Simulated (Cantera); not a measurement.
A perfectly stirred reactor is fed with C2H4 : O2 : N2 = 0.0061 : 0.0042 : 1 (molar parts), equivalence ratio 4.4, at 530000 Pa; it is held at 1425 K, and followed from long to short residence time.

Computed with Cantera and GRI-Mech 3.0 (53 species, 325 reactions). GRI-Mech 3.0 was tuned for natural gas; its chemistry of ethylene as a main component is partial and can be far from experiment. GRI-Mech 3.0 stops at C3 and has no aromatics, soot or wall deposition, so with more carbon than oxygen in the feed, carbon stays in small species such as C2H2 where larger ones or solid carbon would form.

Q: Predict: x(C2H4) at τ = 12.0 s; x(O2) at τ = 12.0 s; x(HO2) at τ = 12.0 s; x(C2H2) at τ = 12.0 s; x(H2) at τ = 12.0 s; x(C2H4) at τ = 0.130 s; x(O2) at τ = 0.130 s; x(HO2) at τ = 0.130 s; x(C2H2) at τ = 0.130 s; x(H2) at τ = 0.130 s.

A: 
| Property | Value |
|---|---|
| x(C2H4) at τ = 12.0 s | 6.75e-5 |
| x(O2) at τ = 12.0 s | 2.69e-5 |
| x(HO2) at τ = 12.0 s | 3.83e-9 |
| x(C2H2) at τ = 12.0 s | 0.00307 |
| x(H2) at τ = 12.0 s | 0.00476 |
| x(C2H4) at τ = 0.130 s | 0.000309 |
| x(O2) at τ = 0.130 s | 0.000264 |
| x(HO2) at τ = 0.130 s | 1.36e-7 |
| x(C2H2) at τ = 0.130 s | 0.00319 |
| x(H2) at τ = 0.130 s | 0.00434 |
